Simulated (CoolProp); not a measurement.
The fluid at 252.81 K and 0.042 MPa expands adiabatically to 0.0028 MPa with isentropic efficiency 0.7. The same conditions are run with several fluids, on thermodynamics alone (safety and materials aside).

Computed with CoolProp (reference Helmholtz-energy equation of state of each fluid (isobutane: Bücker 2006; R115: Lemmon 2016; CHF3 (R23): Penoncello 2003)).

Q: Rank isobutane, R115, CHF3 (R23) by work (kJ/kg), highest first.

A: isobutane (59.1), CHF3 (R23) (44.0), R115 (22.8)

```
fluid       final temperature (K)  final density (kg/m³)
----------  ---------------------  ---------------------
isobutane                   207.9                 0.0944
R115                        215.3                  0.242
CHF3 (R23)                  180.1                  0.131
```
